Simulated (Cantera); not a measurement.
Cantera with NASA thermochemical tables; ideal gases at 1 bar, condensed phases pure. Values are per mole of reaction as written; species without (g) are pure solids or liquids, kept so even where they would boil at 1 bar. VN, VO: taken at fixed stoichiometry.

4 VO + 2 NH3(g) = 2 VO2(g) + 3 H2(g) + 2 VN

```json
[
 {"T (K)": "748", "ΔH° (kJ)": "913.8", "ΔS° (J/K)": "445.4", "ΔG° (kJ)": "580.6", "log10 K": "-40.54"},
 {"T (K)": "948", "ΔH° (kJ)": "907.0", "ΔS° (J/K)": "437.5", "ΔG° (kJ)": "492.3", "log10 K": "-27.12"},
 {"T (K)": "1148", "ΔH° (kJ)": "___", "ΔS° (J/K)": "___", "ΔG° (kJ)": "___", "log10 K": "___"},
 {"T (K)": "1348", "ΔH° (kJ)": "___", "ΔS° (J/K)": "___", "ΔG° (kJ)": "___", "log10 K": "___"},
 {"T (K)": "1548", "ΔH° (kJ)": "870.6", "ΔS° (J/K)": "408.5", "ΔG° (kJ)": "238.3", "log10 K": "-8.04"},
 {"T (K)": "1748", "ΔH° (kJ)": "___", "ΔS° (J/K)": "___", "ΔG° (kJ)": "___", "log10 K": "___"},
 {"T (K)": "1948", "ΔH° (kJ)": "___", "ΔS° (J/K)": "___", "ΔG° (kJ)": "___", "log10 K": "___"}
]
```

Question: Fill in the missing entries.

Answer: 
- 1148, ΔH° (kJ): 897.4
- 1148, ΔS° (J/K): 428.3
- 1148, ΔG° (kJ): 405.7
- 1148, log10 K: -18.46
- 1348, ΔH° (kJ): 885.2
- 1348, ΔS° (J/K): 418.5
- 1348, ΔG° (kJ): 321.0
- 1348, log10 K: -12.44
- 1748, ΔH° (kJ): 853.9
- 1748, ΔS° (J/K): 398.3
- 1748, ΔG° (kJ): 157.6
- 1748, log10 K: -4.71
- 1948, ΔH° (kJ): 835.0
- 1948, ΔS° (J/K): 388.1
- 1948, ΔG° (kJ): 79.0
- 1948, log10 K: -2.12
